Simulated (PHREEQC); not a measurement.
Model water analysis in mg/L, 26 °C, pH 6.99, pe 10.9:

```tsv
constituent	mg/L
Na	6280
K	2680
Ca	394
Mg	1460
Cl	17700
S(6) as SO4	151
Alkalinity as HCO3	15.9
Zn	6.78
Ba	2.75
```

Cl is adjusted to close the charge balance.
Valence states are taken as typed.

The numbers come from PHREEQC with the ion-association model, phreeqc.dat.

This is a speciation only: nothing precipitates in the calculation.

Question: What activity of water, specific conductance, density does the model give?

Answer: activity of water 0.984; specific conductance 44400 µS/cm; density 1.017 g/cm³.

Question: In which forms is S present?

Answer: SO4-2 46 %, MgSO4 33 %, NaSO4- 13 %, KSO4- 4.2 %, CaSO4 3.6 % of the S.

Saturation is exceeded, for instance for Barite; the values hold only as long as no solid forms.
